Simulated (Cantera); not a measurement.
Feed: 1 mol Si₃N₄, 0.0065 mol O₂, a varied amount of H₂, 0.17 mol CO₂, equilibrated at 1.30 mbar.

Cantera equilibrium calculation (NASA polynomials, part measured and part estimated; ideal gas, pure solids and liquids). Candidate condensed phases: C, C₆H₆, C₇H₈, C₈H₁₈, H₂O, Si, SiC, SiO₂, Si₂N₂O, Si₃N₄; 151 gas species. Mutual solubility and eutectic melting of coexisting phases are not modelled. Kinetics and transport are ignored.

Stable condensed phases, one row left out:

```
T in K \ n(H₂) in mol
         5.1  15  26  36  46  57  67  77  88  98 110 120 130
   1798    A   A   A   A   A   A   A   A   A   A   A   A   A
   1723    A   A   A   A   A   A   A   A   A   A   A   A   A
   1648    B   A   A   A   A   A   A   A   A   A   A   A   A
   1498    C   D   D   D   D   B   B   B   B   B   B   B   B
   1423    C   C   C   D   D   D   D   D   D   D   D   D   D
   1348    C   C   C   C   C   C   C   C   C   C   C   C   C
   1273    C   C   C   C   C   C   C   C   C   C   C   C   C
   1198    C   C   C   C   C   C   C   C   C   C   C   C   C
   1123    C   C   C   C   C   C   C   C   C   C   C   C   C
```

A: Si + SiC; B: Si + SiC + Si₂N₂O; C: SiC + Si₂N₂O + Si₃N₄; D: Si + SiC + Si₂N₂O + Si₃N₄.

**Question.** Give the row for 1573 K.

**Answer.** 5.1: Si + SiC + Si₂N₂O + Si₃N₄; 15: Si + SiC + Si₂N₂O; 26: Si + SiC + Si₂N₂O; 36: Si + SiC; 46: Si + SiC; 57: Si + SiC; 67: Si + SiC; 77: Si + SiC; 88: Si + SiC; 98: Si + SiC; 110: Si + SiC; 120: Si + SiC; 130: Si + SiC.
